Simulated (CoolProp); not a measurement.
Isopentane at 298.15 K and 0.0769 MPa is throttled through a valve to 0.0256 MPa with no heat exchange. Each further row changes one setting.

Values from CoolProp's reference Helmholtz-energy equation of state, Lemmon 2006. It is a short technical equation, of lower accuracy than the large ones.

```
case                         temperature change (K)  final density (kg/m³)
---------------------------  ----------------------  ---------------------
as stated                                      -1.7                  0.758
outlet pressure 0.00768 MPa                    -2.2                  0.226
outlet pressure 0.0333 MPa                     -1.4                  0.988
```
